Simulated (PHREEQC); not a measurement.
Part of a PHREEQC output (ion-association model, wateq4f.dat) (species under 1e-09 mol/kgw left out):

```
Initial solution 1.

-----------------------------Solution composition------------------------------

	Elements           Molality       Moles

	Cl                8.500e-03   8.500e-03
	K                 6.200e-03   6.200e-03
	P                 6.200e-03   6.200e-03
	Si                8.700e-04   8.700e-04

----------------------------Description of solution----------------------------

                                       pH  =   2.275      Charge balance
                                       pe  =   4.000
                        Activity of water  =   1.000
                 Ionic strength (mol/kgw)  =   1.206e-02
                       Mass of water (kg)  =   1.000e+00
                 Total alkalinity (eq/kg)  =  -8.500e-03
                       Temperature (°C)  =  30.00
                  Electrical balance (eq)  =   3.263e-16
 Percent error, 100*(Cat-|An|)/(Cat+|An|)  =   0.00
                               Iterations  =  10
                                  Total H  = 1.110368e+02
                                  Total O  = 5.553450e+01

----------------------------Distribution of species----------------------------

                                               Log       Log       Log    mole V
   Species          Molality    Activity  Molality  Activity     Gamma  cm³/mol

   H+              5.860e-03   5.312e-03    -2.232    -2.275    -0.043      0.00
   H2O             5.551e+01   9.995e-01     1.744    -0.000     0.000     18.09
Cl            8.500e-03
   Cl-             8.500e-03   7.576e-03    -2.071    -2.121    -0.050     (0)
K             6.200e-03
   K+              6.200e-03   5.526e-03    -2.208    -2.258    -0.050     (0)
P             6.200e-03
   H2PO4-          3.560e-03   3.193e-03    -2.449    -2.496    -0.047     (0)
   H3PO4           2.640e-03   2.648e-03    -2.578    -2.577     0.001     (0)
   HPO4-2          5.960e-08   3.836e-08    -7.225    -7.416    -0.191     (0)
Si            8.700e-04
   H4SiO4          8.700e-04   8.724e-04    -3.060    -3.059     0.001     (0)

------------------------------Saturation indices-------------------------------

  Phase               SI** log IAP   log K(303 K,   1 atm)

  Chalcedony        0.44     -3.06   -3.49  SiO2
  Cristobalite      0.46     -3.06   -3.52  SiO2
  H2(g)           -12.55    -15.72   -3.17  H2
  H2O(g)           -1.38     -0.00    1.38  H2O
  O2(g)           -56.43    -59.35   -2.93  O2
  Quartz            0.85     -3.06   -3.91  SiO2
  Silicagel        -0.09     -3.06   -2.96  SiO2
  SiO2(a)          -0.39     -3.06   -2.67  SiO2

**For a gas, SI = log10(fugacity). Fugacity = pressure * phi / 1 atm.
  For ideal gases, phi = 1.
```

**Question.** What share of the P does its main species hold, and what mean charge does dissolved P carry?

**Answer.** H2PO4- holds 57 % of the P; over all its species the charge per P is -0.57.

This is a speciation only: nothing precipitates in the calculation. Examples of supersaturated solids here: Quartz (slow to form), Chalcedony (slow to form). Others may be too. H3PO4, which wateq4f.dat lacks, is added to it with the constant of phreeqc.dat. Rows of some solids may be left out of the saturation table. The pe isn't typed and stays at its default of 4, so the indices of metals, sulfur and redox gases mean little.
